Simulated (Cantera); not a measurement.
Standard-state values (1 bar) from the NASA 1993 polynomials, evaluated with Cantera. Values are per mole of reaction as written; species without (g) are pure solids or liquids, kept so even where they would boil at 1 bar.

K2CO3 = 2 K(g) + 2 O(g) + CO(g)

```
T (K)  ΔH° (kJ)  ΔS° (J/K)  ΔG° (kJ)  log10 K
-----  --------  ---------  --------  -------
773      1702.4      661.5    1191.0   -80.48
823         [?]        [?]       [?]      [?]
873         [?]        [?]       [?]      [?]
923      1693.6      651.1    1092.6   -61.83
973      1690.2      647.6    1060.1   -56.91
1023        [?]        [?]       [?]      [?]
1073     1682.8      640.3     995.7   -48.47
1123        [?]        [?]       [?]      [?]
```

Problem. Fill in the missing entries.

Solution. 
- 823, ΔH° (kJ): 1699.7
- 823, ΔS° (J/K): 658.1
- 823, ΔG° (kJ): 1158.0
- 823, log10 K: -73.50
- 873, ΔH° (kJ): 1696.7
- 873, ΔS° (J/K): 654.6
- 873, ΔG° (kJ): 1125.2
- 873, log10 K: -67.33
- 1023, ΔH° (kJ): 1686.6
- 1023, ΔS° (J/K): 644.0
- 1023, ΔG° (kJ): 1027.8
- 1023, log10 K: -52.48
- 1123, ΔH° (kJ): 1678.7
- 1123, ΔS° (J/K): 636.6
- 1123, ΔG° (kJ): 963.8
- 1123, log10 K: -44.83
